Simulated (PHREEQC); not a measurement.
Synthetic water in mmol/kgw, 25 °C, pH 6.32, pe 1.7:

```tsv
constituent	mmol/kgw
Na	0.827
K	0.473
Ca	0.893
Mg	0.635
Cl	0.58
S(6)	0.45
Alkalinity (meq/kgw)	2.93
Si	0.00493
B	0.0028
Ba	0.00625
```

Valence states are taken as typed.

All values are PHREEQC results (ion-association model, phreeqc.dat), not measurements.

No solid was allowed to form.

Order these Ba species by the share of Ba that they hold, largest first: BaHCO3+, Ba+2, BaSO4.

Ba+2 (89 %), BaSO4 (9.0 %), BaHCO3+ (1.8 %)

The pH is 6.32 and the ionic strength 0.00606 mol/kgw. Examples of supersaturated solids here: Barite. Others may be too.
